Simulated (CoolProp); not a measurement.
The fluid at 293.15 K and 5.93 MPa flows at 1.6 m/s in a round tube of 12.7 mm bore and 45 µm roughness, fully developed (64/Re and Nu = 3.66 if laminar; Colebrook and Gnielinski if turbulent). The same conditions are run with several fluids, on thermodynamics alone (safety and materials aside).

Model: reference Helmholtz-energy equation of state of each fluid (CHF3 (R23): Penoncello 2003; R22: Kamei 1995; n-dodecane: Lemmon 2004; R227EA: Lemmon 2016; ethane: Bücker 2006), in CoolProp.

Rank CHF3 (R23), R22, n-dodecane, R227EA, ethane by Reynolds number, highest first.

CHF3 (R23) (257000), R22 (170000), ethane (152000), R227EA (102000), n-dodecane (9560)

```tsv
fluid	Darcy friction factor	pressure drop (Pa/m)	heat-transfer coefficient (W/(m² K))	mass flow (kg/h)
CHF3 (R23)	0.0279	2590	7130	671
R22	0.0281	3500	5800	901
n-dodecane	0.0361	2740	1420	550
R227EA	0.0286	4160	3720	1050
ethane	0.0282	1050	5140	269
```

Transport values come from each fluid's own correlations; those of R22, R227EA are estimates that may be off by 10 % or more.
